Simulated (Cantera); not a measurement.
Cantera run:

```python
import numpy as np
import cantera as ct

gas_names = [...]  # 113 gases of nasa_gas.yaml made of C, F, H, Si
cond_names = """
    C(gr) C6H6(L) C7H8(L) C8H18(L),n-octa Si(cr) Si(L) SiC(b)
""".split()


# ... load() reads the species with a 1 bar reference pressure and builds the phases ...
atoms = {
    'CHF3': {'C': 1, 'H': 1, 'F': 3},
    'CH4': {'C': 1, 'H': 4},
    'Si': {'Si': 1},
}
top_T = {'C(gr)': 4500, 'SiC(b)': 3050}  # K; cautious upper limits of use, not melting points


# ... equilibrate(T, P, feed) seeds the gas with the atoms and calls Mixture.equilibrate('TP', solver="vcs", rtol=1e-11, max_steps=5000) ...
results = []
feed = {'CHF3': 1, 'CH4': 0.011, 'Si': 0.024}  # mol
T = 3423  # K
P = 100000  # Pa
mix = equilibrate(T, P, feed)
results.append((T, P, feed, dict(zip(mix.species_names, mix.species_moles))))
x = sorted(zip(gas.X, gas.species_names), reverse=True)
print(f"T = {T:g} K  P = {P:g} Pa  gas = {mix.phase_moles(0):.4g} mol")
print("   x: " + "  ".join(f"{s} {v:.3e}" for v, s in x if v > 1e-05))
print("   condensed (mol): " + ("  ".join(f"{mix.phase(i).name} {mix.phase_moles(i):.4g}"
      for i in range(1, mix.n_phases) if mix.phase_moles(i) > 1e-12) or "none"))
```

Result:

```
T = 3423 K  P = 100000 Pa  gas = 2.656 mol
   x: HF 3.895e-01  F 3.610e-01  CF2 1.257e-01  CF 8.933e-02  C3 1.589e-02  SiF4 6.780e-03  H 3.195e-03  SiF3 2.167e-03  C2 1.754e-03  C 1.716e-03  CF3 1.120e-03  C5 8.927e-04  C2F2 2.023e-04  CF4 1.706e-04  C2H 1.686e-04  C4 1.562e-04  C2HF 1.158e-04  SiF2 8.956e-05  H2 4.181e-05
   condensed (mol): C(gr) 0.2799
```

Method: chemical equilibrium by Gibbs-energy minimisation in Cantera with the NASA 1993 tables (ideal gas, pure condensed phases). The tables' values for SiF3, SiF2 are old estimates; treat these amounts as uncertain. Gases not in the tables: C2F6 and larger saturated fluorocarbons.
